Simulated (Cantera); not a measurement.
Standard-state values (1 bar) from the NASA 1993 polynomials, evaluated with Cantera. Values are per mole of reaction as written; species without (g) are pure solids or liquids, kept so even where they would boil at 1 bar.

2 HBO₂(g) + 2 H₂O(g) → 3 H₂O₂(g) + 2 B

| T (K) | ΔH° (kJ) | ΔS° (J/K) | ΔG° (kJ) | log10 K |
|---|---|---|---|---|
| 300 | … | … | … | … |
| 1400 | … | … | … | … |
| 1475 | 1217.4 | -117.4 | 1390.5 | -49.24 |
| 1550 | 1219.0 | -116.3 | 1399.3 | -47.15 |
| 1625 | 1220.7 | -115.2 | 1408.0 | -45.26 |
| 1700 | … | … | … | … |
| 1775 | 1224.1 | -113.2 | 1425.1 | -41.94 |
| 1850 | 1225.9 | -112.3 | 1433.5 | -40.48 |
| 1925 | 1227.6 | -111.3 | 1441.9 | -39.13 |
| 2000 | … | … | … | … |

Question: What belongs in the gaps?

Answer: 
- 300, ΔH° (kJ): 1196.0
- 300, ΔS° (J/K): -141.9
- 300, ΔG° (kJ): 1238.6
- 300, log10 K: -215.65
- 1400, ΔH° (kJ): 1215.7
- 1400, ΔS° (J/K): -118.6
- 1400, ΔG° (kJ): 1381.7
- 1400, log10 K: -51.55
- 1700, ΔH° (kJ): 1222.4
- 1700, ΔS° (J/K): -114.2
- 1700, ΔG° (kJ): 1416.6
- 1700, log10 K: -43.52
- 2000, ΔH° (kJ): 1229.4
- 2000, ΔS° (J/K): -110.4
- 2000, ΔG° (kJ): 1450.2
- 2000, log10 K: -37.88
